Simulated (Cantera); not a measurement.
Input (Python, Cantera) and output of one run.

```python
import numpy as np
import cantera as ct

gas_names = """
    AL ALN ALO ALO2 AL2 AL2O AL2O2 Mg MgN MgO Mg2 N NO NO2 NO3 N2 N2O O O2 O3
""".split()
cond_names = """
    AL(cr) AL(L) ALN(s) AL2O3(a) AL2O3(L) Mg(cr) Mg(L) MgAL2O4(s) MgAL2O4(L) MgO(s) MgO(L)
""".split()


def load(file, names, dense=False):
    # The tables refer to 1 bar. Condensed volumes are neglected.
    table = {s.name: s for s in ct.Species.list_from_file(file)}
    out = []
    for n in names:
        d = dict(table[n].input_data)
        d["thermo"] = dict(d["thermo"], **{"reference-pressure": 1e5})
        if dense:
            d["equation-of-state"] = {"model": "constant-volume", "density": "1e6 g/cm^3"}
        out.append(ct.Species.from_dict(d))
    return out


gas = ct.Solution(thermo="ideal-gas", species=load("nasa_gas.yaml", gas_names))
cond = {s.name: ct.Solution(thermo="fixed-stoichiometry", species=[s], name=s.name)
        for s in load("nasa_condensed.yaml", cond_names, dense=True)}
atoms = {
    'Al2O3': {'AL': 2, 'O': 3},
    'MgO': {'Mg': 1, 'O': 1},
    'N2': {'N': 2},
}
top_T = {'ALN(s)': 2750}  # K; cautious upper limits of use, not melting points


def equilibrate(T, P, feed):
    n = {}
    for name, mol in feed.items():
        for a, k in atoms[name].items():
            n[a] = n.get(a, 0.0) + k * mol
    gas.TPX = T, P, n
    mass = sum(n.values()) * gas.mean_molecular_weight
    gas.equilibrate("TP")
    valid = [c for c in cond.values() if c.min_temp <= T <= top_T.get(c.name, c.max_temp)]
    mix = ct.Mixture([(gas, mass / gas.mean_molecular_weight)] + [(c, 0.0) for c in valid])
    mix.T, mix.P = T, P
    mix.equilibrate("TP", solver="vcs", rtol=1e-11, max_steps=5000)
    return mix


results = []
feed = {'Al2O3': 1, 'MgO': 1.5, 'N2': 0.68}  # mol
for P in [10, 32, 100, 320, 1000, 3200, 10000, 32000, 100000, 320000, 1000000]:
    for T in [2000, 2075, 2150, 2225, 2300, 2375, 2450, 2525, 2600]:
        mix = equilibrate(T, P, feed)
        results.append((T, P, feed, dict(zip(mix.species_names, mix.species_moles))))

for T, P, feed, n in results:
    print(f"{T:7g} {P:10.4g}  " + (" + ".join(c for c in cond_names if n.get(c, 0) > 1e-12) or "gas only"))
```

Output:

```
   2000         10  MgAL2O4(s) + MgO(s)
   2075         10  MgAL2O4(s) + MgO(s)
   2150         10  MgAL2O4(s) + MgO(s)
   2225         10  MgAL2O4(s)
   2300         10  MgAL2O4(s)
   2375         10  AL2O3(L)
   2450         10  AL2O3(L)
   2525         10  AL2O3(L)
   2600         10  AL2O3(L)
   2000         32  MgAL2O4(s) + MgO(s)
   2075         32  MgAL2O4(s) + MgO(s)
   2150         32  MgAL2O4(s) + MgO(s)
   2225         32  MgAL2O4(s) + MgO(s)
   2300         32  MgAL2O4(s)
   2375         32  MgAL2O4(s)
   2450         32  AL2O3(L)
   2525         32  AL2O3(L)
   2600         32  AL2O3(L)
   2000        100  MgAL2O4(s) + MgO(s)
   2075        100  MgAL2O4(s) + MgO(s)
   2150        100  MgAL2O4(s) + MgO(s)
   2225        100  MgAL2O4(s) + MgO(s)
   2300        100  MgAL2O4(s) + MgO(s)
   2375        100  MgAL2O4(s)
   2450        100  MgAL2O4(L)
   2525        100  MgAL2O4(L)
   2600        100  AL2O3(L)
   2000        320  MgAL2O4(s) + MgO(s)
   2075        320  MgAL2O4(s) + MgO(s)
   2150        320  MgAL2O4(s) + MgO(s)
   2225        320  MgAL2O4(s) + MgO(s)
   2300        320  MgAL2O4(s) + MgO(s)
   2375        320  MgAL2O4(s) + MgO(s)
   2450        320  MgAL2O4(L) + MgO(s)
   2525        320  MgAL2O4(L)
   2600        320  MgAL2O4(L)
   2000       1000  MgAL2O4(s) + MgO(s)
   2075       1000  MgAL2O4(s) + MgO(s)
   2150       1000  MgAL2O4(s) + MgO(s)
   2225       1000  MgAL2O4(s) + MgO(s)
   2300       1000  MgAL2O4(s) + MgO(s)
   2375       1000  MgAL2O4(s) + MgO(s)
   2450       1000  MgAL2O4(L) + MgO(s)
   2525       1000  MgAL2O4(L) + MgO(s)
   2600       1000  MgAL2O4(L) + MgO(s)
   2000       3200  MgAL2O4(s) + MgO(s)
   2075       3200  MgAL2O4(s) + MgO(s)
   2150       3200  MgAL2O4(s) + MgO(s)
   2225       3200  MgAL2O4(s) + MgO(s)
   2300       3200  MgAL2O4(s) + MgO(s)
   2375       3200  MgAL2O4(s) + MgO(s)
   2450       3200  MgAL2O4(L) + MgO(s)
   2525       3200  MgAL2O4(L) + MgO(s)
   2600       3200  MgAL2O4(L) + MgO(s)
   2000      1e+04  MgAL2O4(s) + MgO(s)
   2075      1e+04  MgAL2O4(s) + MgO(s)
   2150      1e+04  MgAL2O4(s) + MgO(s)
   2225      1e+04  MgAL2O4(s) + MgO(s)
   2300      1e+04  MgAL2O4(s) + MgO(s)
   2375      1e+04  MgAL2O4(s) + MgO(s)
   2450      1e+04  MgAL2O4(L) + MgO(s)
   2525      1e+04  MgAL2O4(L) + MgO(s)
   2600      1e+04  MgAL2O4(L) + MgO(s)
   2000    3.2e+04  MgAL2O4(s) + MgO(s)
   2075    3.2e+04  MgAL2O4(s) + MgO(s)
   2150    3.2e+04  MgAL2O4(s) + MgO(s)
   2225    3.2e+04  MgAL2O4(s) + MgO(s)
   2300    3.2e+04  MgAL2O4(s) + MgO(s)
   2375    3.2e+04  MgAL2O4(s) + MgO(s)
   2450    3.2e+04  MgAL2O4(L) + MgO(s)
   2525    3.2e+04  MgAL2O4(L) + MgO(s)
   2600    3.2e+04  MgAL2O4(L) + MgO(s)
   2000      1e+05  MgAL2O4(s) + MgO(s)
   2075      1e+05  MgAL2O4(s) + MgO(s)
   2150      1e+05  MgAL2O4(s) + MgO(s)
   2225      1e+05  MgAL2O4(s) + MgO(s)
   2300      1e+05  MgAL2O4(s) + MgO(s)
   2375      1e+05  MgAL2O4(s) + MgO(s)
   2450      1e+05  MgAL2O4(L) + MgO(s)
   2525      1e+05  MgAL2O4(L) + MgO(s)
   2600      1e+05  MgAL2O4(L) + MgO(s)
   2000    3.2e+05  MgAL2O4(s) + MgO(s)
   2075    3.2e+05  MgAL2O4(s) + MgO(s)
   2150    3.2e+05  MgAL2O4(s) + MgO(s)
   2225    3.2e+05  MgAL2O4(s) + MgO(s)
   2300    3.2e+05  MgAL2O4(s) + MgO(s)
   2375    3.2e+05  MgAL2O4(s) + MgO(s)
   2450    3.2e+05  MgAL2O4(L) + MgO(s)
   2525    3.2e+05  MgAL2O4(L) + MgO(s)
   2600    3.2e+05  MgAL2O4(L) + MgO(s)
   2000      1e+06  MgAL2O4(s) + MgO(s)
   2075      1e+06  MgAL2O4(s) + MgO(s)
   2150      1e+06  MgAL2O4(s) + MgO(s)
   2225      1e+06  MgAL2O4(s) + MgO(s)
   2300      1e+06  MgAL2O4(s) + MgO(s)
   2375      1e+06  MgAL2O4(s) + MgO(s)
   2450      1e+06  MgAL2O4(L) + MgO(s)
   2525      1e+06  MgAL2O4(L) + MgO(s)
   2600      1e+06  MgAL2O4(L) + MgO(s)
```

Cantera equilibrium calculation (NASA polynomials, part measured and part estimated; ideal gas, pure solids and liquids). Mutual solubility and eutectic melting of coexisting phases are not modelled. Condensed phases not in the tables: alloys, solid solutions and most ternary compounds.
